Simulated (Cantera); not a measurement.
# Ignition delay

Mixture: C₂H₄ : O₂ : N₂ = 1 : 3 : 13.2 (molar parts), at 26.0 bar, adiabatic and at constant pressure. Ignition delay is the time to a rise of 400 K.

Computed with Cantera and GRI-Mech 3.0 (53 species, 325 reactions). GRI-Mech 3.0 was tuned for natural gas; its chemistry of ethylene as a main component is partial and can be far from experiment. The pressure lies above the range GRI-Mech 3.0 was tuned for (to about 10 atm).

```csv
T0 (K),delay (ms)
1375,0.0338
1450,0.00966
1525,0.00365
1600,0.00193
1675,0.00124
```

| Quantity | Value |
|---|---|
| apparent activation energy between 1525 and 1675 K | 150 kJ/mol |
